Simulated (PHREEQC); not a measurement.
PHREEQC input (ion-association model, wateq4f.dat):

```
SOLUTION 1
  temp 80
  units mmol/kgw
  pH 7 charge
  N(5) 6.8
  Pb 3.4
END
```

Output (species under 1e-12 mol/kgw left out):

```
Initial solution 1.

-----------------------------Solution composition------------------------------

	Elements           Molality       Moles

	N(5)              6.800e-03   6.800e-03
	Pb                3.400e-03   3.400e-03

----------------------------Description of solution----------------------------

                                       pH  =   5.174      Charge balance
                                       pe  =   4.000
                        Activity of water  =   1.000
                 Ionic strength (mol/kgw)  =   9.801e-03
                       Mass of water (kg)  =   1.000e+00
                 Total alkalinity (eq/kg)  =   3.445e-17
                       Temperature (°C)  =  80.00
                  Electrical balance (eq)  =   7.535e-15
 Percent error, 100*(Cat-|An|)/(Cat+|An|)  =   0.00
                               Iterations  =   9
                                  Total H  = 1.110124e+02
                                  Total O  = 5.552662e+01

----------------------------Distribution of species----------------------------

                                               Log       Log       Log    mole V
   Species          Molality    Activity  Molality  Activity     Gamma  cm³/mol

   H+              7.410e-06   6.705e-06    -5.130    -5.174    -0.043      0.00
   OH-             4.093e-08   3.643e-08    -7.388    -7.439    -0.051     (0)
   H2O             5.551e+01   9.998e-01     1.744    -0.000     0.000     18.54
N(5)          6.800e-03
   NO3-            6.603e-03   5.867e-03    -2.180    -2.232    -0.051     (0)
   PbNO3+          1.966e-04   1.753e-04    -3.706    -3.756    -0.050     (0)
Pb            3.400e-03
   Pb+2            3.195e-03   2.020e-03    -2.495    -2.695    -0.199     (0)
   PbNO3+          1.966e-04   1.753e-04    -3.706    -3.756    -0.050     (0)
   PbOH+           6.588e-06   5.874e-06    -5.181    -5.231    -0.050     (0)
   Pb2OH+3         7.453e-07   2.657e-07    -6.128    -6.576    -0.448     (0)
   Pb3(OH)4+2      9.008e-09   5.695e-09    -8.045    -8.244    -0.199     (0)
   Pb(OH)2         3.400e-10   3.408e-10    -9.468    -9.468     0.001     (0)

------------------------------Saturation indices-------------------------------

  Phase               SI** log IAP   log K(353 K,   1 atm)

  H2(g)           -18.35    -21.70   -3.35  H2
  H2O(g)           -0.31     -0.00    0.31  H2O
  Litharge         -3.20      7.65   10.85  PbO
  Massicot         -3.34      7.65   10.99  PbO
  Minium          -20.65     41.30   61.96  Pb3O4
  O2(g)           -30.89    -34.00   -3.11  O2
  Pb(OH)2           1.10      7.65    6.55  Pb(OH)2
  Pb2O(OH)2       -10.89     15.31   26.20  PbO:Pb(OH)2
  Pb2O3           -27.39     33.65   61.04  Pb2O3
  PbMetal         -15.01    -10.69    4.32  Pb
  PbO:0.3H2O       -5.33      7.65   12.98  PbO:0.33H2O
  Plattnerite     -15.23     26.00   41.23  PbO2

**For a gas, SI = log10(fugacity). Fugacity = pressure * phi / 1 atm.
  For ideal gases, phi = 1.
```

No solid was allowed to form. Examples of supersaturated solids here: Pb(OH)2. Others may be too. Constants without temperature data keep their 25 °C values here. Rows of some solids may be left out of the saturation table. The pe isn't typed and stays at its default of 4, so the indices of metals, sulfur and redox gases mean little. Solids whose constants lack an enthalpy keep their 25 °C log K in the table.
